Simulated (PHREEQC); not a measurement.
PHREEQC input (ion-association model, wateq4f.dat):

```
SOLUTION 1
  temp 30
  units mol/kgw
  pH 7 charge
  S(6) 0.019
  Cu(2) 0.019
  Cl 1.3
  Na 1.3
  C(4) 1 CO2(g) -2
END
```

Output (species under 1e-08 mol/kgw left out):

```
Initial solution 1.

-----------------------------Solution composition------------------------------

	Elements           Molality       Moles

	C(4)              2.430e-04   2.430e-04  Equilibrium with CO2(g)
	Cl                1.300e+00   1.300e+00
	Cu(2)             1.900e-02   1.900e-02
	Na                1.300e+00   1.300e+00
	S(6)              1.900e-02   1.900e-02

----------------------------Description of solution----------------------------

                                       pH  =   4.758      Charge balance
                                       pe  =   4.000
                        Activity of water  =   0.955
                 Ionic strength (mol/kgw)  =   1.336e+00
                       Mass of water (kg)  =   1.000e+00
                 Total alkalinity (eq/kg)  =   1.123e-14
                       Total CO2 (mol/kg)  =   2.430e-04
                       Temperature (°C)  =  30.00
                  Electrical balance (eq)  =   3.703e-14
 Percent error, 100*(Cat-|An|)/(Cat+|An|)  =   0.00
                               Iterations  =  14
                                  Total H  = 1.110125e+02
                                  Total O  = 5.558273e+01

----------------------------Distribution of species----------------------------

                                               Log       Log       Log    mole V
   Species          Molality    Activity  Molality  Activity     Gamma  cm³/mol

   H+              2.381e-05   1.748e-05    -4.623    -4.758    -0.134      0.00
   H2O             5.551e+01   9.555e-01     1.744    -0.020     0.000     18.09
C(4)          2.430e-04
   CO2             2.198e-04   2.989e-04    -3.658    -3.524     0.134     (0)
   HCO3-           1.202e-05   7.677e-06    -4.920    -5.115    -0.195     (0)
   CuHCO3+         7.997e-06   6.812e-06    -5.097    -5.167    -0.070     (0)
   NaHCO3          2.998e-06   4.078e-06    -5.523    -5.390     0.134     (0)
   CuCO3           1.583e-07   2.152e-07    -6.801    -6.667     0.134     (0)
Cl            1.300e+00
   Cl-             1.289e+00   7.506e-01     0.110    -0.125    -0.235     (0)
   CuCl+           7.830e-03   4.550e-03    -2.106    -2.342    -0.236     (0)
   CuCl2           1.422e-03   1.934e-03    -2.847    -2.713     0.134     (0)
   CuCl3-          9.672e-06   5.620e-06    -5.014    -5.250    -0.236     (0)
   CuCl4-2         1.563e-07   2.369e-08    -6.806    -7.625    -0.819     (0)
Cu(2)         1.900e-02
   Cu+2            9.386e-03   1.770e-03    -2.028    -2.752    -0.724     (0)
   CuCl+           7.830e-03   4.550e-03    -2.106    -2.342    -0.236     (0)
   CuCl2           1.422e-03   1.934e-03    -2.847    -2.713     0.134     (0)
   CuSO4           3.395e-04   4.618e-04    -3.469    -3.336     0.134     (0)
   CuCl3-          9.672e-06   5.620e-06    -5.014    -5.250    -0.236     (0)
   CuHCO3+         7.997e-06   6.812e-06    -5.097    -5.167    -0.070     (0)
   CuOH+           1.666e-06   9.679e-07    -5.778    -6.014    -0.236     (0)
   Cu2(OH)2+2      1.269e-06   6.680e-07    -5.897    -6.175    -0.279     (0)
   CuCO3           1.583e-07   2.152e-07    -6.801    -6.667     0.134     (0)
   CuCl4-2         1.563e-07   2.369e-08    -6.806    -7.625    -0.819     (0)
   Cu(OH)2         8.129e-08   1.106e-07    -7.090    -6.956     0.134     (0)
Na            1.300e+00
   Na+             1.291e+00   9.445e-01     0.111    -0.025    -0.136     (0)
   NaSO4-          9.442e-03   6.031e-03    -2.025    -2.220    -0.195     (0)
   NaHCO3          2.998e-06   4.078e-06    -5.523    -5.390     0.134     (0)
S(6)          1.900e-02
   NaSO4-          9.442e-03   6.031e-03    -2.025    -2.220    -0.195     (0)
   SO4-2           9.215e-03   1.235e-03    -2.036    -2.908    -0.873     (0)
   CuSO4           3.395e-04   4.618e-04    -3.469    -3.336     0.134     (0)
   HSO4-           3.885e-06   2.345e-06    -5.411    -5.630    -0.219     (0)

------------------------------Saturation indices-------------------------------

  Phase               SI** log IAP   log K(303 K,   1 atm)

  Antlerite        -0.50      7.79    8.29  Cu3(OH)4SO4
  Atacamite         1.47      8.58    7.11  Cu2(OH)3Cl
  Azurite          -2.87      0.51    3.38  Cu3(OH)2(CO3)2
  Brochantite      -0.83     14.51   15.34  Cu4(OH)6SO4
  Chalcanthite     -3.14     -5.76   -2.62  CuSO4:5H2O
  CO2(g)           -2.00     -3.52   -1.52  CO2
  Cu(OH)2          -1.73      6.72    8.46  Cu(OH)2
  CuCO3            -3.77    -13.40   -9.63  CuCO3
  CuOCuSO4        -10.02      1.08   11.10  CuO:CuSO4
  CuSO4            -8.45     -5.66    2.79  CuSO4
  H2(g)           -17.52    -20.69   -3.17  H2
  H2O(g)           -1.40     -0.02    1.38  H2O
  Halite           -1.74     -0.15    1.59  NaCl
  Langite          -1.82     14.49   16.31  Cu4(OH)6SO4:H2O
  Malachite        -1.30      3.61    4.91  Cu2(OH)2CO3
  Melanothallite   -6.58     -3.00    3.58  CuCl2
  Mirabilite       -2.27     -3.16   -0.88  Na2SO4:10H2O
  Nahcolite        -4.64     -5.14   -0.50  NaHCO3
  Natron           -9.77    -10.89   -1.12  Na2CO3:10H2O
  O2(g)           -46.53    -49.46   -2.93  O2
  Tenorite         -0.69      6.74    7.44  CuO
  Thenardite       -2.77     -2.96   -0.19  Na2SO4
  Thermonatrite   -10.81    -10.71    0.09  Na2CO3:H2O
  Trona           -14.86    -15.87   -1.01  NaHCO3:Na2CO3:2H2O

**For a gas, SI = log10(fugacity). Fugacity = pressure * phi / 1 atm.
  For ideal gases, phi = 1.
```

No solid was allowed to form. The solution is supersaturated, for example in Atacamite, so a real one may precipitate; this is no full list. Ionic strength above about 0.7 mol/kgw puts this run outside the model's range. Rows of some solids may be left out of the saturation table. The pe isn't typed and stays at its default of 4, so the indices of metals, sulfur and redox gases mean little.
